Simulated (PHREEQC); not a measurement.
K2CO3 is added in steps, without added water, to 1 kg of water holding 0.0017 mol/kgw Na2S, 0.055 mol/kgw NaOH and 0.017 mol/kgw CdCl2, at 20 °C. No oxygen is let in. CO2 from the air is kept out. The run lets Cd(OH)2, Otavite, CdOHCl, Greenockite, Halite, Nahcolite, Natron precipitate or redissolve, and no other solid.

Base run: PHREEQC, ion-association model, wateq4f.dat. Each further column changes one thing. The table gives pH.

| K2CO3 added (mol) | base | diluted 10-fold with water | 0.029 mol/kgw HF added | no solid may form |
|---|---|---|---|---|
| 0 | 12.46 | 11.52 | 8.54 | 12.42 |
| 0.0058 | 12.45 | 11.61 | 11.33 | 12.41 |
| 0.0116 | 12.45 | 11.73 | 11.56 | 12.40 |
| 0.0174 | 12.44 | 11.80 | 11.67 | 12.40 |
| 0.0232 | 12.43 | 11.83 | 11.74 | 12.40 |
| 0.029 | 12.43 | 11.83 | 11.79 | 12.39 |
| 0.0348 | 12.42 | 11.83 | 11.83 | 12.39 |
| 0.0406 | 12.42 | 11.83 | 11.86 | 12.39 |
| 0.0464 | 12.42 | 11.83 | 11.89 | 12.39 |
| 0.0522 | 12.41 | 11.83 | 11.91 | 12.39 |
| 0.058 | 12.41 | 11.83 | 11.93 | 12.39 |

The polysulfide entries of wateq4f.dat were taken out for this run. The database's cadmium carbonate complexes are estimates of doubtful size. In at least one series the solution becomes supersaturated in solids that the run did not let form, among them Cd(OH)2, Otavite, CdOHCl, Greenockite. Solids allowed in the column '0.029 mol/kgw HF added': Cd(OH)2, Otavite, CdOHCl, Greenockite, Halite, Nahcolite, Natron, CdF2.
